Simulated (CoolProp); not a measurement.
The fluid at 401.8 K and 5.7 MPa is throttled through a valve to 3.38 MPa with no heat exchange. The same conditions are run with several fluids, on thermodynamics alone (safety and materials aside).

Computed with CoolProp (reference Helmholtz-energy equation of state of each fluid (R1336mzz(E): Akasaka 2023; ethanol: Schroeder 2014; ethylbenzene: Zhou 2012; n-dodecane: Lemmon 2004; acetone: Lemmon 2006)).

```tsv
fluid	temperature change (K)	final density (kg/m³)
R1336mzz(E)	-3.6	881
ethanol	+0.3	685
ethylbenzene	+0.7	772
n-dodecane	+0.7	672
acetone	+0.2	660
```
